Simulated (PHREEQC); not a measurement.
PHREEQC input (ion-association model, phreeqc.dat):

```
SOLUTION 1
  temp 25
  units mmol/kgw
  pH 7 charge
  Cl 75
  Ca 31
  Na 13
END
```

Output (species under 1e-08 mol/kgw left out):

```
Initial solution 1.

-----------------------------Solution composition------------------------------

	Elements           Molality       Moles

	Ca                3.100e-02   3.100e-02
	Cl                7.500e-02   7.500e-02
	Na                1.300e-02   1.300e-02

----------------------------Description of solution----------------------------

                                       pH  =   6.942      Charge balance
                                       pe  =   4.000
    Specific Conductance (µS/cm,  25°C)  = 7830
                        Density (g/cm³)  =   1.00041
                               Volume (L)  =   1.00379
                        Activity of water  =   0.998
                 Ionic strength (mol/kgw)  =   1.060e-01
                       Mass of water (kg)  =   1.000e+00
                 Total alkalinity (eq/kg)  =   6.478e-18
                       Temperature (°C)  =  25.00
                  Electrical balance (eq)  =  -7.896e-15
 Percent error, 100*(Cat-|An|)/(Cat+|An|)  =  -0.00
                               Iterations  =   4
                                  Total H  = 1.110124e+02
                                  Total O  = 5.550622e+01

----------------------------Distribution of species----------------------------

                                               Log       Log       Log    mole V
   Species          Molality    Activity  Molality  Activity     Gamma  cm³/mol

   H+              1.389e-07   1.143e-07    -6.857    -6.942    -0.085      0.00
   OH-             1.167e-07   8.837e-08    -6.933    -7.054    -0.121     -3.72
   H2O             5.551e+01   9.980e-01     1.744    -0.001     0.000     18.07
Ca            3.100e-02
   Ca+2            3.100e-02   1.191e-02    -1.509    -1.924    -0.415    -17.42
   CaOH+           2.219e-08   1.726e-08    -7.654    -7.763    -0.109     (0)
Cl            7.500e-02
   Cl-             7.500e-02   5.718e-02    -1.125    -1.243    -0.118     18.35
Na            1.300e-02
   Na+             1.300e-02   1.016e-02    -1.886    -1.993    -0.107     -1.08

------------------------------Saturation indices-------------------------------

  Phase               SI** log IAP   log K(298 K,   1 atm)

  H2(g)           -21.93    -25.03   -3.10  H2
  H2O(g)           -1.50     -0.00    1.50  H2O
  Halite           -4.81     -3.24    1.57  NaCl
  O2(g)           -39.42    -42.31   -2.89  O2

**For a gas, SI = log10(fugacity). Fugacity = pressure * phi / 1 atm.
  For ideal gases, phi = 1.
```

This is a speciation only: nothing precipitates in the calculation. Rows of some solids may be left out of the saturation table. The pe isn't typed and stays at its default of 4, so the indices of metals, sulfur and redox gases mean little.
